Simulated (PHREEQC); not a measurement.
Part of a PHREEQC output (ion-association model, wateq4f.dat) (species under 1e-09 mol/kgw left out):

```
Initial solution 1.

-----------------------------Solution composition------------------------------

	Elements           Molality       Moles

	B                 7.600e-05   7.600e-05
	F                 4.040e-02   4.040e-02
	N(-3)             3.800e-03   3.800e-03
	Si                6.100e-03   6.100e-03

----------------------------Description of solution----------------------------

                                       pH  =   2.391      Charge balance
                                       pe  =   4.000
                        Activity of water  =   0.999
                 Ionic strength (mol/kgw)  =   1.199e-02
                       Mass of water (kg)  =   1.000e+00
                 Total alkalinity (eq/kg)  =  -3.660e-02
                       Temperature (°C)  =  88.00
                  Electrical balance (eq)  =   1.102e-14
 Percent error, 100*(Cat-|An|)/(Cat+|An|)  =   0.00
                               Iterations  =   9
                                  Total H  = 1.110593e+02
                                  Total O  = 5.551607e+01

----------------------------Distribution of species----------------------------

                                               Log       Log       Log    mole V
   Species          Molality    Activity  Molality  Activity     Gamma  cm³/mol

   H+              4.540e-03   4.067e-03    -2.343    -2.391    -0.048      0.00
   H2O             5.551e+01   9.994e-01     1.744    -0.000     0.000     18.64
B             7.600e-05
   BF4-            5.333e-05   4.663e-05    -4.273    -4.331    -0.058     (0)
   H3BO3           1.523e-05   1.527e-05    -4.817    -4.816     0.001     (0)
   BF3OH-          4.306e-06   3.765e-06    -5.366    -5.424    -0.058     (0)
   BF2(OH)2-       3.124e-06   2.731e-06    -5.505    -5.564    -0.058     (0)
   BF(OH)3-        9.589e-09   8.384e-09    -8.018    -8.077    -0.058     (0)
F             4.040e-02
   HF              1.709e-02   1.714e-02    -1.767    -1.766     0.001     (0)
   SiF6-2          3.652e-03   2.226e-03    -2.437    -2.653    -0.215     (0)
   F-              9.109e-04   7.999e-04    -3.041    -3.097    -0.056     (0)
   HF2-            6.510e-05   5.717e-05    -4.186    -4.243    -0.056     (0)
   H2F2            6.187e-05   6.205e-05    -4.208    -4.207     0.001     (0)
   BF4-            5.333e-05   4.663e-05    -4.273    -4.331    -0.058     (0)
   BF3OH-          4.306e-06   3.765e-06    -5.366    -5.424    -0.058     (0)
   BF2(OH)2-       3.124e-06   2.731e-06    -5.505    -5.564    -0.058     (0)
   BF(OH)3-        9.589e-09   8.384e-09    -8.018    -8.077    -0.058     (0)
N(-3)         3.800e-03
   NH4+            3.800e-03   3.345e-03    -2.420    -2.476    -0.055     (0)
   NH3             1.790e-08   1.790e-08    -7.747    -7.747     0.000     (0)
Si            6.100e-03
   SiF6-2          3.652e-03   2.226e-03    -2.437    -2.653    -0.215     (0)
   H4SiO4          2.448e-03   2.455e-03    -2.611    -2.610     0.001     (0)

------------------------------Saturation indices-------------------------------

  Phase               SI** log IAP   log K(361 K,   1 atm)

  Chalcedony        0.34     -2.61   -2.95  SiO2
  Cristobalite      0.27     -2.61   -2.88  SiO2
  H2(g)           -12.78    -16.16   -3.37  H2
  H2O(g)           -0.16     -0.00    0.16  H2O
  NH3(g)           -8.47     -7.75    0.73  NH3
  O2(g)           -40.17    -43.28   -3.11  O2
  Quartz            0.61     -2.61   -3.21  SiO2
  Silicagel        -0.16     -2.61   -2.45  SiO2
  SiO2(a)          -0.33     -2.61   -2.28  SiO2

**For a gas, SI = log10(fugacity). Fugacity = pressure * phi / 1 atm.
  For ideal gases, phi = 1.
```

What share of the F does its main species hold, and what mean charge does dissolved F carry?

SiF6-2 holds 54 % of the F; over all its species the charge per F is -0.21.

No solid was allowed to form. Examples of supersaturated solids here: Quartz (slow to form), Chalcedony (slow to form). Others may be too. Constants without temperature data keep their 25 °C values here. SiF6-2 is the database's only silicon fluoride. Real BF4- forms and hydrolyses slowly; the run takes it at equilibrium. Rows of some solids may be left out of the saturation table. The pe isn't typed and stays at its default of 4, so the indices of metals, sulfur and redox gases mean little. Solids whose constants lack an enthalpy keep their 25 °C log K in the table.
